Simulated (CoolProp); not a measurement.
The fluid at 298.15 K and 3.29 MPa flows at 7.1 m/s in a round tube of 20 mm bore and 15 µm roughness, fully developed (64/Re and Nu = 3.66 if laminar; Colebrook and Gnielinski if turbulent). The same conditions are run with several fluids, on thermodynamics alone (safety and materials aside).

The numbers come from the reference Helmholtz-energy equation of state of each fluid (water: Wagner 2002; isobutane: Bücker 2006; R1234ze(E): Thol 2016; n-pentane: Thol 2019; R507A: Lemmon 2003) in CoolProp. Blends and air are pseudo-pure fits.

**Question.** Rank water, isobutane, R1234ze(E), n-pentane, R507A by Reynolds number, highest first.

**Answer.** R507A (1110000), R1234ze(E) (841000), isobutane (498000), n-pentane (472000), water (159000)

```tsv
fluid	Darcy friction factor	pressure drop (Pa/m)	heat-transfer coefficient (W/(m² K))	mass flow (kg/h)
water	0.0204	25600	29900	8020
isobutane	0.0191	13400	11400	4470
R1234ze(E)	0.0188	27900	14700	9450
n-pentane	0.0191	15100	12900	5020
R507A	0.0187	25200	15800	8590
```

Transport values come from each fluid's own correlations; those of R1234ze(E), n-pentane are estimates that may be off by 10 % or more.
